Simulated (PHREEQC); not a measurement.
PHREEQC input (Pitzer model, pitzer.dat):

```
SOLUTION 1
  temp 25
  units mol/kgw
  pH 7 charge
  Cl 1.4
  Br 0.45
  K 0.45
END
```

Output (species under 1e-10 mol/kgw left out):

```
Initial solution 1.

-----------------------------Solution composition------------------------------

	Elements           Molality       Moles

	Br                4.500e-01   4.500e-01
	Cl                1.400e+00   1.400e+00
	K                 4.500e-01   4.500e-01

----------------------------Description of solution----------------------------

                                       pH  =  -0.318      Charge balance
                                       pe  =   4.000
    Specific Conductance (µS/cm,  25°C)  = 360158
                        Density (g/cm³)  =   1.05593
                               Volume (L)  =   1.04609
                        Activity of water  =   0.929
                 Ionic strength (mol/kgw)  =   1.850e+00
                       Mass of water (kg)  =   1.000e+00
                 Total alkalinity (eq/kg)  =  -1.400e+00
                       Temperature (°C)  =  25.00
                  Electrical balance (eq)  =  -1.977e-14
 Percent error, 100*(Cat-|An|)/(Cat+|An|)  =  -0.00
                               Iterations  =  15
                         Gamma iterations  =   4
                      Osmotic coefficient  =   1.10927
                         Density of water  =   0.99704
                                  Total H  = 1.124124e+02
                                  Total O  = 5.550622e+01

----------------------------Distribution of species----------------------------

                                                    MacInnes  MacInnes
                                MacInnes       Log       Log       Log    mole V
   Species          Molality    Activity  Molality  Activity     Gamma  cm³/mol

   H+              1.400e+00   2.079e+00     0.146     0.318     0.172      0.00
   H2O             5.551e+01   9.287e-01     1.744    -0.032     0.000     18.07
Br            4.500e-01
   Br-             4.500e-01   2.888e-01    -0.347    -0.539    -0.193     25.68
Cl            1.400e+00
   Cl-             1.400e+00   8.064e-01     0.146    -0.093    -0.240     19.25
K             4.500e-01
   K+              4.500e-01   3.729e-01    -0.347    -0.428    -0.082     10.26

------------------------------Saturation indices-------------------------------

  Phase               SI** log IAP   log K(298 K,   1 atm)

  H2O(g)           -1.53     -0.03    1.50  H2O
  Sylvite          -1.42     -0.52    0.90  KCl

**For a gas, SI = log10(fugacity). Fugacity = pressure * phi / 1 atm.
  For ideal gases, phi = 1.
```

This is a speciation only: nothing precipitates in the calculation. In brines, pH and single-ion activities rest on the MacInnes convention. Rows of some solids may be left out of the saturation table. The pe isn't typed and stays at its default of 4, so the indices of metals, sulfur and redox gases mean little.
